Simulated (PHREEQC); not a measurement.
PHREEQC input (ion-association model, wateq4f.dat):

```
SOLUTION 1
  temp 25
  units mg/kgw
  pH 2.12
  pe 11.7
  Na 1560
  K 2.99
  Ca 18.4
  Mg 183
  Cl 993 charge
  S(6) 3400 as SO4
  Sr 11.8
  Mn(2) 94.3
  Al 9.63
  Cu(2) 13.7
END
```

Output (species under 1e-12 mol/kgw left out):

```
Initial solution 1.

-----------------------------Solution composition------------------------------

	Elements           Molality       Moles

	Al                3.569e-04   3.569e-04
	Ca                4.591e-04   4.591e-04
	Cl                3.489e-02   3.489e-02  Charge balance
	Cu(2)             2.156e-04   2.156e-04
	K                 7.647e-05   7.647e-05
	Mg                7.527e-03   7.527e-03
	Mn(2)             1.716e-03   1.716e-03
	Na                6.786e-02   6.786e-02
	S(6)              3.539e-02   3.539e-02
	Sr                1.347e-04   1.347e-04

----------------------------Description of solution----------------------------

                                       pH  =   2.120
                                       pe  =  11.700
                        Activity of water  =   0.997
                 Ionic strength (mol/kgw)  =   1.149e-01
                       Mass of water (kg)  =   1.000e+00
                 Total alkalinity (eq/kg)  =  -1.657e-02
                       Temperature (°C)  =  25.00
                  Electrical balance (eq)  =  -3.687e-17
 Percent error, 100*(Cat-|An|)/(Cat+|An|)  =  -0.00
                               Iterations  =   9
                                  Total H  = 1.110290e+02
                                  Total O  = 5.564779e+01

----------------------------Distribution of species----------------------------

                                               Log       Log       Log    mole V
   Species          Molality    Activity  Molality  Activity     Gamma  cm³/mol

   H+              9.255e-03   7.586e-03    -2.034    -2.120    -0.086      0.00
   OH-             1.753e-12   1.316e-12   -11.756   -11.881    -0.124     (0)
   H2O             5.551e+01   9.974e-01     1.744    -0.001     0.000     18.07
Al            3.569e-04
   AlSO4+          2.491e-04   1.911e-04    -3.604    -3.719    -0.115     (0)
   Al(SO4)2-       5.981e-05   4.588e-05    -4.223    -4.338    -0.115     (0)
   Al+3            4.763e-05   7.956e-06    -4.322    -5.099    -0.777     (0)
   AlHSO4+2        3.590e-07   1.285e-07    -6.445    -6.891    -0.446     (0)
   AlOH+2          2.809e-08   1.039e-08    -7.551    -7.983    -0.432     (0)
   Al(OH)2+        1.373e-11   1.071e-11   -10.862   -10.970    -0.108     (0)
Ca            4.591e-04
   Ca+2            2.893e-04   1.087e-04    -3.539    -3.964    -0.425     (0)
   CaSO4           1.603e-04   1.646e-04    -3.795    -3.783     0.011     (0)
   CaHSO4+         9.459e-06   7.316e-06    -5.024    -5.136    -0.112     (0)
Cl            3.489e-02
   Cl-             3.482e-02   2.625e-02    -1.458    -1.581    -0.123     (0)
   MnCl+           5.851e-05   4.530e-05    -4.233    -4.344    -0.111     (0)
   CuCl+           4.775e-06   3.626e-06    -5.321    -5.441    -0.120     (0)
   MnCl2           5.057e-07   5.192e-07    -6.296    -6.285     0.011     (0)
   CuCl2           4.979e-08   5.112e-08    -7.303    -7.291     0.011     (0)
   MnCl3-          4.849e-09   3.754e-09    -8.314    -8.425    -0.111     (0)
   CuCl3-          6.272e-12   4.762e-12   -11.203   -11.322    -0.120     (0)
Cu(2)         2.156e-04
   Cu+2            1.333e-04   5.131e-05    -3.875    -4.290    -0.415     (0)
   CuSO4           7.748e-05   7.955e-05    -4.111    -4.099     0.011     (0)
   CuCl+           4.775e-06   3.626e-06    -5.321    -5.441    -0.120     (0)
   CuCl2           4.979e-08   5.112e-08    -7.303    -7.291     0.011     (0)
   CuOH+           8.886e-11   6.747e-11   -10.051   -10.171    -0.120     (0)
   CuCl3-          6.272e-12   4.762e-12   -11.203   -11.322    -0.120     (0)
K             7.647e-05
   K+              7.272e-05   5.482e-05    -4.138    -4.261    -0.123     (0)
   KSO4-           3.751e-06   2.925e-06    -5.426    -5.534    -0.108     (0)
Mg            7.527e-03
   Mg+2            4.478e-03   1.759e-03    -2.349    -2.755    -0.406     (0)
   MgSO4           3.049e-03   3.131e-03    -2.516    -2.504     0.011     (0)
   MgOH+           1.058e-12   8.396e-13   -11.976   -12.076    -0.100     (0)
Mn(2)         1.716e-03
   Mn+2            1.100e-03   4.236e-04    -2.958    -3.373    -0.415     (0)
   MnSO4           5.571e-04   5.720e-04    -3.254    -3.243     0.011     (0)
   MnCl+           5.851e-05   4.530e-05    -4.233    -4.344    -0.111     (0)
   MnCl2           5.057e-07   5.192e-07    -6.296    -6.285     0.011     (0)
   MnCl3-          4.849e-09   3.754e-09    -8.314    -8.425    -0.111     (0)
   MnOH+           1.849e-12   1.432e-12   -11.733   -11.844    -0.111     (0)
Na            6.786e-02
   Na+             6.538e-02   5.064e-02    -1.185    -1.296    -0.111     (0)
   NaSO4-          2.471e-03   1.927e-03    -2.607    -2.715    -0.108     (0)
S(6)          3.539e-02
   SO4-2           2.135e-02   7.594e-03    -1.671    -2.120    -0.449     (0)
   HSO4-           7.302e-03   5.601e-03    -2.137    -2.252    -0.115     (0)
   MgSO4           3.049e-03   3.131e-03    -2.516    -2.504     0.011     (0)
   NaSO4-          2.471e-03   1.927e-03    -2.607    -2.715    -0.108     (0)
   MnSO4           5.571e-04   5.720e-04    -3.254    -3.243     0.011     (0)
   AlSO4+          2.491e-04   1.911e-04    -3.604    -3.719    -0.115     (0)
   CaSO4           1.603e-04   1.646e-04    -3.795    -3.783     0.011     (0)
   CuSO4           7.748e-05   7.955e-05    -4.111    -4.099     0.011     (0)
   Al(SO4)2-       5.981e-05   4.588e-05    -4.223    -4.338    -0.115     (0)
   SrSO4           4.753e-05   4.880e-05    -4.323    -4.312     0.011     (0)
   CaHSO4+         9.459e-06   7.316e-06    -5.024    -5.136    -0.112     (0)
   KSO4-           3.751e-06   2.925e-06    -5.426    -5.534    -0.108     (0)
   AlHSO4+2        3.590e-07   1.285e-07    -6.445    -6.891    -0.446     (0)
Sr            1.347e-04
   Sr+2            8.714e-05   3.296e-05    -4.060    -4.482    -0.422     (0)
   SrSO4           4.753e-05   4.880e-05    -4.323    -4.312     0.011     (0)

------------------------------Saturation indices-------------------------------

  Phase               SI** log IAP   log K(298 K,   1 atm)

  Al(OH)3(a)       -9.54      1.26   10.80  Al(OH)3
  AlumK            -8.44    -13.61   -5.17  KAl(SO4)2:12H2O
  Alunite          -9.68    -11.08   -1.40  KAl3(SO4)2(OH)6
  Antlerite       -14.80     -6.51    8.29  Cu3(OH)4SO4
  Atacamite       -11.14     -3.80    7.34  Cu2(OH)3Cl
  Basaluminite    -24.03     -1.33   22.70  Al4(OH)10SO4
  Birnessite      -15.10     28.50   43.60  MnO2
  Boehmite         -7.33      1.26    8.58  AlOOH
  Brochantite     -21.91     -6.57   15.34  Cu4(OH)6SO4
  Brucite         -15.36      1.48   16.84  Mg(OH)2
  Celestite         0.03     -6.60   -6.63  SrSO4
  Chalcanthite     -3.77     -6.41   -2.64  CuSO4:5H2O
  Cu(OH)2          -8.69     -0.05    8.64  Cu(OH)2
  CuOCuSO4        -17.99     -6.46   11.53  CuO:CuSO4
  CuSO4            -9.42     -6.41    3.01  CuSO4
  Diaspore         -5.62      1.26    6.88  AlOOH
  Epsomite         -2.74     -4.88   -2.14  MgSO4:7H2O
  Gibbsite         -6.85      1.26    8.11  Al(OH)3
  Gypsum           -1.50     -6.09   -4.58  CaSO4:2H2O
  H2(g)           -27.64    -30.79   -3.15  H2
  H2O(g)           -1.51     -0.00    1.51  H2O
  Halite           -4.46     -2.88    1.58  NaCl
  Hausmannite     -30.79     30.24   61.03  Mn3O4
  Jurbanite        -1.87     -5.10   -3.23  AlOHSO4
  Langite         -23.36     -6.57   16.79  Cu4(OH)6SO4:H2O
  Manganite       -10.66     14.68   25.34  MnOOH
  Melanothallite  -11.18     -7.45    3.73  CuCl2
  Mirabilite       -3.61     -4.72   -1.11  Na2SO4:10H2O
  MnCl2:4H2O       -9.25     -6.54    2.71  MnCl2:4H2O
  MnSO4            -8.16     -5.49    2.67  MnSO4
  Nsutite         -14.06     28.50   42.56  MnO2
  O2(g)           -27.91    -30.80   -2.89  O2
  Portlandite     -22.53      0.27   22.80  Ca(OH)2
  Pyrochroite     -14.34      0.86   15.20  Mn(OH)2
  Pyrolusite      -12.88     28.50   41.38  MnO2
  Tenorite         -7.67     -0.05    7.62  CuO
  Thenardite       -4.53     -4.71   -0.18  Na2SO4

**For a gas, SI = log10(fugacity). Fugacity = pressure * phi / 1 atm.
  For ideal gases, phi = 1.
```

Precipitation was switched off in this run. Species that the database lacks are ignored. Rows of some solids may be left out of the saturation table.
